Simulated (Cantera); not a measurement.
Standard-state values (1 bar) from the NASA 1993 polynomials, evaluated with Cantera. Values are per mole of reaction as written; species without (g) are pure solids or liquids, kept so even where they would boil at 1 bar. VN, VO: taken at fixed stoichiometry.

Question: Between 350 and 700 K, where is each reaction favourable under standard conditions?
- 2 NO₂(g) + 4 VN ⇌ 4 VO + 3 N₂(g)
- 7 V + 3 NO₂(g) ⇌ 3 VN + 2 V₂O₃

Answer: 
- 2 NO₂(g) + 4 VN ⇌ 4 VO + 3 N₂(g): ΔG° is -963 kJ at 350 K and -1004 kJ at 700 K; it stays negative (K > 1). ΔH° is -916 kJ and ΔS° 125 J/K at 700 K.
- 7 V + 3 NO₂(g) ⇌ 3 VN + 2 V₂O₃: ΔG° is -2977 kJ at 350 K and -2772 kJ at 700 K; it stays negative (K > 1). ΔH° is -3167 kJ and ΔS° -563 J/K at 700 K.
